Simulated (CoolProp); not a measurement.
The fluid at 367.81 K and 0.886 MPa is compressed adiabatically to 2.87 MPa with isentropic efficiency 0.7. The same conditions are run with several fluids, on thermodynamics alone (safety and materials aside).

Model: reference Helmholtz-energy equation of state of each fluid (R124: de Vries 1995; R227EA: Lemmon 2016; CHF3 (R23): Penoncello 2003; R143a: Lemmon and Jacobsen 2000), in CoolProp.

| fluid | work (kJ/kg) | final temperature (K) | final density (kg/m³) |
|---|---|---|---|
| R124 | 32.3 | ? | 149 |
| R227EA | 25.2 | 410.6 | 200 |
| CHF3 (R23) | 76.7 | 460.1 | 54.8 |
| R143a | ? | ? | 77.6 |

Question: Fill in the missing entries.

Answer: 
- R124, final temperature (K): 423.0
- R143a, work (kJ/kg): 58.0
- R143a, final temperature (K): 430.8
